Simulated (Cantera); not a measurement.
Feed: 1 mol Si₃N₄, 1.1 mol CO₂, 120 mol N₂, equilibrated at 975 K and 10000 Pa.

Cantera equilibrium calculation (NASA polynomials, part measured and part estimated; ideal gas, pure solids and liquids). Candidate condensed phases: C, Si, SiC, SiO₂, Si₂N₂O, Si₃N₄; 34 gas species. Kinetics and transport are ignored.

Base state: N₂ 0.999, CO 0.00101 (mole fractions); condensed: C(graphite) + SiO₂(β-quartz) + Si₂N₂O(s).

Q: What changes in the equilibrium state with this change: Si₃N₄ replaced by SiC?

A: 
| species | before | after |
|---|---|---|
| N₂ | 0.999 | 0.998 |
| CO | 0.00101 | 0.00166 |
| C(graphite), mol | 0.977 | 1.90 |
| SiO₂(β-quartz), mol | 0.385 | 1.00 |
| Si₂N₂O(s), mol | 1.31 | 0 |
